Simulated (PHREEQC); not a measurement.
Dissolve 0.001 mol/kgw BaCl2, 0.00059 mol/kgw Na2SO4 and 4.62e-05 mol/kgw MgSO4 at 50 °C. Closed to the air; pH follows from the charge balance.

Model: ion-association model, phreeqc.dat, run in PHREEQC.

No solid was allowed to form.

Problem. Predict the ionic strength, specific conductance.

Solution. ionic strength 0.00444 mol/kgw; specific conductance 617 µS/cm.

Problem. In which forms is S present?

Solution. SO4-2 80 %, BaSO4 19 %, MgSO4 0.8 % of the S.

Saturation is exceeded, for instance for Barite; the values hold only as long as no solid forms. Constants without temperature data keep their 25 °C values here.
